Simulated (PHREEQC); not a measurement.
Metal-bearing waste water: speciation

Solution (25 °C): 0.01 mol/kgw NiSO4, 0.0079 mol/kgw CaCl2 and 0.000774 mol/kgw H2SO4. Closed to the air; pH follows from the charge balance.

Computed with PHREEQC (ion-association model, wateq4f.dat).

**Question.** Give the saturation index SI = log(IAP/K) of Gypsum (CaSO4:2H2O), Morenosite (NiSO4:7H2O), before anything precipitates. Which could form?

**Answer.** Gypsum -0.47; Morenosite -2.61. All of them are undersaturated. (pH 3.00.)

A positive SI says that a solid can form, not how fast.
